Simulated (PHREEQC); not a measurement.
2.6 g of hydrous ferric oxide (600 m²/g; 0.2 weak and 0.005 strong sites per Fe, Dzombak-Morel constants, diffuse double layer) in 1 kg of water with 0.01 mol/kgw of an inert sodium salt and 0.0038 mol Na2SO4 and 0.00022 mol NaAsO2, at 25 °C; the pH is set by adding NaOH or the inert anion's acid. No oxygen is let in. CO2 from the air is kept out. Precipitation was switched off in this run.

The series has 17 steps of pH, from 3 to 9.

Equilibrium calculation in PHREEQC: ion-association model, wateq4f.dat.

Question: Near which pH is half of the S sorbed, and on which side is more sorbed?

Answer: Near pH 5.7, with more sorbed at lower pH.

The oxide is taken as insoluble; below pH 4 it would dissolve.
